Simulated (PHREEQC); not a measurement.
Predominance of Fe at 10 °C: total Fe 9e-05 mol/kgw, in an inert sodium salt; pH is set by adding NaOH or an inert acid, and the ionic strength runs from 0.0013 to 0.12 mol/kgw over the map. No CO2 enters from the air. The second axis is pe, inside the stability field of water, with full redox equilibrium. Only these solids could form: Goethite, Magnetite.  Each point names the form that holds most of the Fe.

All values are PHREEQC results (ion-association model, wateq4f.dat), not measurements.

Question: At pe = 9.5, how does the predominant form change with pH (grid from 1 to 11, step 1)?

Answer: Fe+2 at pH 1 to 2; Goethite (solid) at pH 3 to 11.

Question: At pe = -2.5, how does the predominant form change with pH (grid from 3 to 13, step 1)?

Answer: Fe+2 at pH 3 to 6; Magnetite (solid) at pH 7 to 8; Goethite (solid) at pH 9 to 13.

Phases and species missing from the database can't appear, and slow reactions may keep a real system off this map. At this temperature some constants are extrapolated from 25 °C, and those without enthalpy data are left unchanged. Solid Fe(OH)2 and iron metal are not in the database.
